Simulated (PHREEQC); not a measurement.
0.021 g of hydrous ferric oxide (600 m²/g; 0.2 weak and 0.005 strong sites per Fe, Dzombak-Morel constants, diffuse double layer) in 1 kg of water with 0.1 mol/kgw of an inert sodium salt and 7.5e-05 mol CuCl2, at 25 °C; the pH is set by adding NaOH or the inert anion's acid. Oxygen alone is held at its pressure in air (log pO2 = -0.68). CO2 from the air is kept out. Precipitation was switched off in this run.

Base run: PHREEQC, ion-association model, wateq4f.dat. Each further column changes one thing. The table gives Cu sorbed (%).

```csv
pH,base,background salt from 0.1 to 0.01 mol/kgw,oxide from 0.021 to 0.11 g/kgw,0.00022 mol/kgw CdCl2 added
3,0.0,0.0,0.0,0.0
4.5,1.0,1.0,5.2,1.0
5.5,12.3,10.5,46.3,12.3
7,42.1,33.6,98.4,42.0
8.5,32.3,29.6,97.6,18.7
9.5,28.3,28.2,95.6,0.7
11,21.1,25.5,81.7,0.0
```

In at least one series the solution becomes supersaturated in solids that the run did not let form, among them Cu(OH)2. The database's constant for dissolved Cu(OH)2 is higher than later reviews accept. The oxide is taken as insoluble; below pH 4 it would dissolve.
